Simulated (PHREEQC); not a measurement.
1.1 mol of Pyrite (FeS2) reacts with 1 kg of water holding 0.04 mol/kgw HCl and 0.0018 mol/kgw KCl at 25 °C by the database's rate law, with log area -0.2 (m² per mol), exponents 0.67, 0.5 (O2) and -0.11 (H+). O2 is buffered at 0.21 atm. The system is closed to CO2. The run lets Hematite, Sylvite, Jarosite-K precipitate or redissolve, and no other solid.

Base run: PHREEQC, ion-association model, phreeqc.dat. Each further column changes one thing. The table gives dissolved Fe (mol/kgw).

```json
[
 {"time (s)": "70000", "base": "2.68e-6", "surface area ten times larger": "2.85e-6"},
 {"time (s)": "176000", "base": "2.71e-6", "surface area ten times larger": "3.15e-6"},
 {"time (s)": "279000", "base": "2.74e-6", "surface area ten times larger": "3.44e-6"},
 {"time (s)": "442000", "base": "2.78e-6", "surface area ten times larger": "3.92e-6"},
 {"time (s)": "1110000", "base": "2.96e-6", "surface area ten times larger": "6.13e-6"},
 {"time (s)": "2790000", "base": "3.44e-6", "surface area ten times larger": "1.33e-5"},
 {"time (s)": "4420000", "base": "3.92e-6", "surface area ten times larger": "2.29e-5"},
 {"time (s)": "7000000", "base": "4.73e-6", "surface area ten times larger": "4.37e-5"},
 {"time (s)": "1.76e7", "base": "8.62e-6", "surface area ten times larger": "0.000225"},
 {"time (s)": "4.42e7", "base": "2.29e-5", "surface area ten times larger": "0.00168"},
 {"time (s)": "7.00e7", "base": "4.37e-5", "surface area ten times larger": "0.00489"}
]
```
